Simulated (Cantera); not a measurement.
Standard-state values (1 bar) from the NASA 1993 polynomials, evaluated with Cantera. Values are per mole of reaction as written; species without (g) are pure solids or liquids, kept so even where they would boil at 1 bar. TiO: taken at fixed stoichiometry.

NO₂(g) + 2 TiO ⇌ NO(g) + Ti₂O₃, with ΔH° = -378.4 kJ and ΔS° = -21.4 J/K at 300 K.

### Question
How far is the shortcut ΔG° ≈ ΔH°(300 K) − T·ΔS°(300 K) from the full temperature-dependent value at 498, 573, 648, 723, 798, 873, 948, 1023, 1098 K?

### Answer
```json
[
 {"T (K)": "498", "shortcut (kJ)": "-367.7", "full (kJ)": "-368.5", "difference (kJ)": "0.8", "difference in log10 K": "-0.08"},
 {"T (K)": "573", "shortcut (kJ)": "-366.1", "full (kJ)": "-367.8", "difference (kJ)": "1.7", "difference in log10 K": "-0.16"},
 {"T (K)": "648", "shortcut (kJ)": "-364.5", "full (kJ)": "-367.4", "difference (kJ)": "2.8", "difference in log10 K": "-0.23"},
 {"T (K)": "723", "shortcut (kJ)": "-362.9", "full (kJ)": "-367.0", "difference (kJ)": "4.1", "difference in log10 K": "-0.30"},
 {"T (K)": "798", "shortcut (kJ)": "-361.3", "full (kJ)": "-366.8", "difference (kJ)": "5.5", "difference in log10 K": "-0.36"},
 {"T (K)": "873", "shortcut (kJ)": "-359.7", "full (kJ)": "-366.8", "difference (kJ)": "7.1", "difference in log10 K": "-0.42"},
 {"T (K)": "948", "shortcut (kJ)": "-358.1", "full (kJ)": "-366.8", "difference (kJ)": "8.7", "difference in log10 K": "-0.48"},
 {"T (K)": "1023", "shortcut (kJ)": "-356.5", "full (kJ)": "-366.8", "difference (kJ)": "10.3", "difference in log10 K": "-0.53"},
 {"T (K)": "1098", "shortcut (kJ)": "-354.9", "full (kJ)": "-366.9", "difference (kJ)": "12.0", "difference in log10 K": "-0.57"}
]
```
The shortcut ignores the heat-capacity change of the reaction.
